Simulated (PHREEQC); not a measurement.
PHREEQC input (ion-association model, phreeqc.dat):

```
SOLUTION 1
  temp 25
  units mol/kgw
  pH 7 charge
  F 0.73
  N(-3) 0.28
END
```

Output (species under 1e-08 mol/kgw left out):

```
Initial solution 1.

-----------------------------Solution composition------------------------------

	Elements           Molality       Moles

	F                 7.300e-01   7.300e-01
	N(-3)             2.800e-01   2.800e-01

----------------------------Description of solution----------------------------

                                       pH  =   2.631      Charge balance
                                       pe  =   4.000
    Specific Conductance (µS/cm,  25°C)  = 22222
                        Density (g/cm³)  =   1.00424
                               Volume (L)  =   1.01507
                        Activity of water  =   0.985
                 Ionic strength (mol/kgw)  =   2.830e-01
                       Mass of water (kg)  =   1.000e+00
                 Total alkalinity (eq/kg)  =  -4.500e-01
                       Temperature (°C)  =  25.00
                  Electrical balance (eq)  =   1.887e-13
 Percent error, 100*(Cat-|An|)/(Cat+|An|)  =   0.00
                               Iterations  =   8
                                  Total H  = 1.125824e+02
                                  Total O  = 5.550622e+01

----------------------------Distribution of species----------------------------

                                               Log       Log       Log    mole V
   Species          Molality    Activity  Molality  Activity     Gamma  cm³/mol

   H+              2.983e-03   2.340e-03    -2.525    -2.631    -0.105      0.00
   H2O             5.551e+01   9.853e-01     1.744    -0.006     0.000     18.07
F             7.300e-01
   HF              2.972e-01   3.173e-01    -0.527    -0.499     0.028     12.50
   HF2-            1.498e-01   1.101e-01    -0.825    -0.958    -0.134     22.53
   F-              1.332e-01   9.041e-02    -0.875    -1.044    -0.168     -0.84
N(-3)         2.800e-01
   NH4+            2.800e-01   1.813e-01    -0.553    -0.742    -0.189     18.30
   NH3             4.136e-08   4.415e-08    -7.383    -7.355     0.028     24.42

------------------------------Saturation indices-------------------------------

  Phase               SI** log IAP   log K(298 K,   1 atm)

  H2(g)           -13.31    -16.41   -3.10  H2
  H2O(g)           -1.51     -0.01    1.50  H2O
  NH3(g)           -9.15     -7.36    1.80  NH3
  O2(g)           -56.68    -59.57   -2.89  O2

**For a gas, SI = log10(fugacity). Fugacity = pressure * phi / 1 atm.
  For ideal gases, phi = 1.
```

Precipitation was switched off in this run. Rows of some solids may be left out of the saturation table. The pe isn't typed and stays at its default of 4, so the indices of metals, sulfur and redox gases mean little. The printed conductance leaves out ions that have no diffusion coefficient in the database.
